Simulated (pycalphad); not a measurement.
CALPHAD calculation (pycalphad, COST 507 light-alloy database (1999)), 1 atm. No gas phase is included, though pure Mn would boil below 2077 °C. The data set is of 1999 and partly superseded. Diffusion is slow at the low end, where real alloys seldom reach equilibrium.

# Si-46.39Mn (wt.%): equilibrium cooling sequence

| T (°C) | phases above | phases below |
|---|---|---|
| 1175.2 | liquid | diamond (Si) + liquid |
| 1144.0 | diamond (Si) + liquid | diamond (Si) + MN11SI19 |

Changes were sought between steps of 100 K, so a narrower field can be missed.

Database names, with the compositions (at.%) that they take in these runs: MN11SI19: Si 63 Mn 37.
